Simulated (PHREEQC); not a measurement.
Part of a PHREEQC output (ion-association model, phreeqc.dat) (species under 1e-09 mol/kgw left out):

```
Initial solution 1.

-----------------------------Solution composition------------------------------

	Elements           Molality       Moles

	C(4)              1.348e-05   1.348e-05  Equilibrium with CO2(g)
	Cl                4.400e-03   4.400e-03
	Fe(3)             5.600e-04   5.600e-04
	Li                4.400e-03   4.400e-03
	S(6)              7.640e-03   7.640e-03

----------------------------Description of solution----------------------------

                                       pH  =   2.015      Charge balance
                                       pe  =   4.000
    Specific Conductance (µS/cm,  25°C)  = 4611
                        Density (g/cm³)  =   0.99776
                               Volume (L)  =   1.00322
                        Activity of water  =   1.000
                 Ionic strength (mol/kgw)  =   2.039e-02
                       Mass of water (kg)  =   1.000e+00
                 Total alkalinity (eq/kg)  =  -1.472e-02
                       Total CO2 (mol/kg)  =   1.348e-05
                       Temperature (°C)  =  25.00
                  Electrical balance (eq)  =  -1.041e-17
 Percent error, 100*(Cat-|An|)/(Cat+|An|)  =  -0.00
                               Iterations  =  12
                                  Total H  = 1.110261e+02
                                  Total O  = 5.553682e+01

----------------------------Distribution of species----------------------------

                                               Log       Log       Log    mole V
   Species          Molality    Activity  Molality  Activity     Gamma  cm³/mol

   H+              1.088e-02   9.667e-03    -1.963    -2.015    -0.051      0.00
   H2O             5.551e+01   9.995e-01     1.744    -0.000     0.000     18.07
C(4)          1.348e-05
   CO2             1.348e-05   1.355e-05    -4.870    -4.868     0.002     34.43
Cl            4.400e-03
   Cl-             4.397e-03   3.813e-03    -2.357    -2.419    -0.062     18.18
   FeCl+2          2.853e-06   1.657e-06    -5.545    -5.781    -0.236     (0)
   FeCl2+          3.233e-08   2.823e-08    -7.490    -7.549    -0.059     (0)
Fe(3)         5.600e-04
   FeSO4+          4.554e-04   3.975e-04    -3.342    -3.401    -0.059     (0)
   Fe+3            4.159e-05   1.439e-05    -4.381    -4.842    -0.461     (0)
   Fe(SO4)2-       2.519e-05   2.191e-05    -4.599    -4.659    -0.061     (0)
   FeHSO4+2        1.798e-05   1.029e-05    -4.745    -4.988    -0.242     (0)
   FeOH+2          1.654e-05   9.608e-06    -4.781    -5.017    -0.236     (0)
   FeCl+2          2.853e-06   1.657e-06    -5.545    -5.781    -0.236     (0)
   Fe(OH)2+        3.760e-07   3.289e-07    -6.425    -6.483    -0.058     (0)
   FeCl2+          3.233e-08   2.823e-08    -7.490    -7.549    -0.059     (0)
   Fe2(OH)2+4      2.317e-08   2.484e-09    -7.635    -8.605    -0.970     (0)
Li            4.400e-03
   Li+             4.352e-03   3.818e-03    -2.361    -2.418    -0.057     -1.31
   LiSO4-          4.810e-05   4.199e-05    -4.318    -4.377    -0.059     (0)
S(6)          7.640e-03
   SO4-2           4.346e-03   2.519e-03    -2.362    -2.599    -0.237     14.93
   HSO4-           2.722e-03   2.368e-03    -2.565    -2.626    -0.061     40.38
   FeSO4+          4.554e-04   3.975e-04    -3.342    -3.401    -0.059     (0)
   LiSO4-          4.810e-05   4.199e-05    -4.318    -4.377    -0.059     (0)
   Fe(SO4)2-       2.519e-05   2.191e-05    -4.599    -4.659    -0.061     (0)
   FeHSO4+2        1.798e-05   1.029e-05    -4.745    -4.988    -0.242     (0)

------------------------------Saturation indices-------------------------------

  Phase               SI** log IAP   log K(298 K,   1 atm)

  CO2(g)           -3.40     -4.87   -1.47  CO2	 Pressure   0.0 atm, phi 1.000
  Fe(OH)3(a)       -3.69      1.20    4.89  Fe(OH)3
  Goethite          2.20      1.20   -1.00  FeOOH
  H2(g)           -12.08    -15.18   -3.10  H2
  H2O(g)           -1.50     -0.00    1.50  H2O
  Hematite          6.41      2.40   -4.01  Fe2O3
  O2(g)           -59.13    -62.02   -2.89  O2

**For a gas, SI = log10(fugacity). Fugacity = pressure * phi / 1 atm.
  For ideal gases, phi = 1.
```

Problem. What share of the S does its main species hold, and what mean charge does dissolved S carry?

Solution. SO4-2 holds 57 % of the S; over all its species the charge per S is -1.44.

This is a speciation only: nothing precipitates in the calculation. Examples of supersaturated solids here: Hematite (slow to form), Goethite (slow to form). Others may be too. Complexes and solids missing from the database can't appear. Rows of some solids may be left out of the saturation table. The pe isn't typed and stays at its default of 4, so the indices of metals, sulfur and redox gases mean little. The printed conductance leaves out ions that have no diffusion coefficient in the database.
